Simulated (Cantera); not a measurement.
Thermodynamics of nitride etching, feed Si3N4 + H2O + H2

Input: 1 mol Si3N4, a varied amount of H2O, 2.4 mol H2, at 0.170 bar.

Equilibrium computed with Cantera from the NASA thermochemical tables; the gas is ideal and each condensed phase is pure. Candidate condensed phases: H2O, Si, SiO2, Si2N2O, Si3N4; 35 gas species. Mutual solubility and eutectic melting of coexisting phases are not modelled. The tables hold silica as quartz up to 1696 K and as liquid above; real silica turns to tridymite and cristobalite and melts near 1996 K. Gases not in the tables: Si(OH)4. Kinetics and transport are ignored.

Stable condensed phases:

```
T in °C \ n(H2O) in mol
         0.43 0.59 0.81  1.1  1.5  2.1  2.8  3.9  5.3  7.3
   1700     A    A    A    A    A    B    B    C    C    C
   1650     D    A    A    A    A    B    E    C    C    C
   1600     D    D    D    D    A    E    E    E    C    C
   1550     D    D    F    F    F    E    E    E    E    C
   1500     F    F    F    F    F    E    E    E    E    C
   1450     F    F    F    F    F    E    E    E    E    C
   1400     F    F    F    F    F    E    E    E    E    C
   1350     F    F    F    F    B    E    E    E    E    C
   1300     F    F    F    F    B    E    E    E    E    C
   1250     F    F    F    F    B    E    E    E    E    C
   1200     F    F    F    F    B    E    E    E    E    C
   1150     F    F    F    F    B    E    E    E    E    C
   1100     F    F    F    F    B    E    E    E    E    C
   1050     F    F    F    F    B    E    E    E    E    C
```

A: Si + Si2N2O; B: Si2N2O; C: SiO2; D: Si + Si2N2O + Si3N4; E: SiO2 + Si2N2O; F: Si2N2O + Si3N4.
